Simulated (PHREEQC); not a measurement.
Part of a PHREEQC output (ion-association model, wateq4f.dat) (species under 1e-09 mol/kgw left out):

```
Initial solution 1.

-----------------------------Solution composition------------------------------

	Elements           Molality       Moles

	C(4)              3.604e-06   3.604e-06  Equilibrium with CO2(g)
	Cl                5.500e-02   5.500e-02
	K                 1.000e-04   1.000e-04
	Na                5.500e-02   5.500e-02
	P                 5.000e-05   5.000e-05
	S(6)              6.400e-02   6.400e-02

----------------------------Description of solution----------------------------

                                       pH  =   1.256      Charge balance
                                       pe  =   4.000
                        Activity of water  =   0.996
                 Ionic strength (mol/kgw)  =   1.295e-01
                       Mass of water (kg)  =   1.000e+00
                 Total alkalinity (eq/kg)  =  -1.279e-01
                       Total CO2 (mol/kg)  =   3.604e-06
                       Temperature (°C)  =  87.00
                  Electrical balance (eq)  =  -1.150e-13
 Percent error, 100*(Cat-|An|)/(Cat+|An|)  =  -0.00
                               Iterations  =  18
                                  Total H  = 1.111405e+02
                                  Total O  = 5.576242e+01

----------------------------Distribution of species----------------------------

                                               Log       Log       Log    mole V
   Species          Molality    Activity  Molality  Activity     Gamma  cm³/mol

   H+              6.976e-02   5.547e-02    -1.156    -1.256    -0.100      0.00
   H2O             5.551e+01   9.959e-01     1.744    -0.002     0.000     18.63
C(4)          3.604e-06
   CO2             3.604e-06   3.713e-06    -5.443    -5.430     0.013     (0)
Cl            5.500e-02
   Cl-             5.500e-02   3.944e-02    -1.260    -1.404    -0.144     (0)
K             1.000e-04
   K+              9.747e-05   6.988e-05    -4.011    -4.156    -0.144     (0)
   KSO4-           2.532e-06   1.894e-06    -5.597    -5.723    -0.126     (0)
Na            5.500e-02
   Na+             5.441e-02   4.027e-02    -1.264    -1.395    -0.131     (0)
   NaSO4-          5.884e-04   4.403e-04    -3.230    -3.356    -0.126     (0)
P             5.000e-05
   H3PO4           4.581e-05   4.720e-05    -4.339    -4.326     0.013     (0)
   H2PO4-          4.188e-06   3.134e-06    -5.378    -5.504    -0.126     (0)
S(6)          6.400e-02
   HSO4-           5.814e-02   4.262e-02    -1.236    -1.370    -0.135     (0)
   SO4-2           5.268e-03   1.575e-03    -2.278    -2.803    -0.524     (0)
   NaSO4-          5.884e-04   4.403e-04    -3.230    -3.356    -0.126     (0)
   KSO4-           2.532e-06   1.894e-06    -5.597    -5.723    -0.126     (0)

------------------------------Saturation indices-------------------------------

  Phase               SI** log IAP   log K(360 K,   1 atm)

  CO2(g)           -3.50     -5.43   -1.93  CO2
  H2(g)           -10.51    -13.88   -3.37  H2
  H2O(g)           -0.18     -0.00    0.18  H2O
  Halite           -4.50     -2.80    1.70  NaCl
  Mirabilite       -6.89     -5.61    1.28  Na2SO4:10H2O
  Nahcolite       -11.86    -11.94   -0.08  NaHCO3
  Natron          -22.90    -22.22    0.68  Na2CO3:10H2O
  O2(g)           -44.94    -48.05   -3.11  O2
  Thenardite       -5.34     -5.59   -0.25  Na2SO4
  Thermonatrite   -21.98    -22.21   -0.23  Na2CO3:H2O
  Trona           -31.08    -34.15   -3.07  NaHCO3:Na2CO3:2H2O

**For a gas, SI = log10(fugacity). Fugacity = pressure * phi / 1 atm.
  For ideal gases, phi = 1.
```

**Question.** What share of the Na does its main species hold, and what mean charge does dissolved Na carry?

**Answer.** Na+ holds 99 % of the Na; over all its species the charge per Na is 0.98.

No solid was allowed to form. H3PO4, which wateq4f.dat lacks, is added to it with the constant of phreeqc.dat. Constants without temperature data keep their 25 °C values here. Rows of some solids may be left out of the saturation table. The pe isn't typed and stays at its default of 4, so the indices of metals, sulfur and redox gases mean little. Solids whose constants lack an enthalpy keep their 25 °C log K in the table.
